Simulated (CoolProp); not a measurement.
A single-stage vapour-compression cycle with the fluid: evaporating at 297.15 K (dew point), condensing at 337.15 K (bubble point), superheat 8 K, subcooling 2 K, compressor efficiency 0.65, no pressure losses. The same conditions are run with several fluids, on thermodynamics alone (safety and materials aside).

The numbers come from the reference Helmholtz-energy equation of state of each fluid (n-hexane: Thol 2019; R1234ze(Z): Akasaka 2019; R123: Younglove 1994; n-perfluoropentane: Gao 2022; propyne: Polt 1992; dimethyl ether: Wu 2011) in CoolProp. The equations of Platzer and Polt are older, rougher fits.

| fluid | cooling COP | pressure ratio | discharge temperature (K) | refrigerating effect (kJ/kg) | volumetric capacity (kJ/m³) |
|---|---|---|---|---|---|
| n-hexane | 4.19 | 4.52 | 346.0 | 291 | 193 |
| R1234ze(Z) | 4.12 | 3.36 | 357.3 | 163 | 1340 |
| R123 | 4.20 | 3.64 | 355.8 | 138 | 757 |
| n-perfluoropentane | 3.53 | 3.73 | 337.1 | 57.5 | 567 |
| propyne | 4.08 | 2.80 | 372.0 | 385 | 3810 |
| dimethyl ether | 4.01 | 2.76 | 366.5 | 318 | 3700 |

The compression ends wet for: n-perfluoropentane.
